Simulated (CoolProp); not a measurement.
n-dodecane at 298.15 K and 9.54 MPa is throttled through a valve to 2.47 MPa with no heat exchange. Each further row changes one setting.

Values from CoolProp's reference Helmholtz-energy equation of state, Lemmon 2004. It is a short technical equation, of lower accuracy than the large ones.

```
case                       temperature change (K)  final density (kg/m³)
-------------------------  ----------------------  ---------------------
as stated                                       ?                      ?
outlet pressure 0.741 MPa                       ?                      ?
outlet pressure 3.21 MPa                     +2.7                    746
```

Question: Complete the blanks.

Answer: 
- as stated, temperature change (K): +3.0
- as stated, final density (kg/m³): 745
- outlet pressure 0.741 MPa, temperature change (K): +3.8
- outlet pressure 0.741 MPa, final density (kg/m³): 743
